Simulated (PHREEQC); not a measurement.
Predominance of Mn at 25 °C: total Mn 0.0002 mol/kgw, Br 0.00019, in an inert sodium salt; pH is set by adding NaOH or an inert acid, and the ionic strength runs from 0.10 to 0.25 mol/kgw over the map. No CO2 enters from the air. The second axis is pe, inside the stability field of water, with full redox equilibrium. Solids allowed: Pyrochroite, Pyrolusite, Manganite, Hausmannite, Bixbyite. Others were left out.  Each point names the form that holds most of the Mn.

Computed with PHREEQC (ion-association model, wateq4f.dat).

Which form predominates at each of these points? (1) pH 9, pe 9.5 (Eh 0.56 V); (2) pH 12, pe -10 (Eh -0.59 V); (3) pH 10, pe 2 (Eh 0.12 V); (4) pH 4, pe 12.5 (Eh 0.74 V).

(1) Pyrolusite (solid); (2) Pyrochroite (solid); (3) Hausmannite (solid); (4) Mn+2.

Phases and species missing from the database can't appear, and slow reactions may keep a real system off this map.  Bromine and chlorine redox is not in the database.
